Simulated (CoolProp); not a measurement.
The fluid at 343.82 K and 2.63 MPa expands adiabatically to 0.215 MPa with isentropic efficiency 0.85. The same conditions are run with several fluids, on thermodynamics alone (safety and materials aside).

Computed with CoolProp (reference Helmholtz-energy equation of state of each fluid (ammonia: Gao 2020; CHF3 (R23): Penoncello 2003; nitrogen: Span 2000; R507A: Lemmon 2003; nitrous oxide: Lemmon 2006)). Blends and air are pseudo-pure fits.

### Question
Rank ammonia, CHF3 (R23), nitrogen, R507A, nitrous oxide by work (kJ/kg), highest first.

### Answer
ammonia (249), nitrogen (154), nitrous oxide (97.7), CHF3 (R23) (63.9), R507A (43.4)

```csv
fluid,final temperature (K),final phase,final density (kg/m³)
ammonia,256.0,"two-phase, vapour fraction 0.879",2.05
CHF3 (R23),233.2,gas,8.09
nitrogen,192.9,gas,3.77
R507A,258.9,gas,10.5
nitrous oxide,210.7,gas,5.60
```
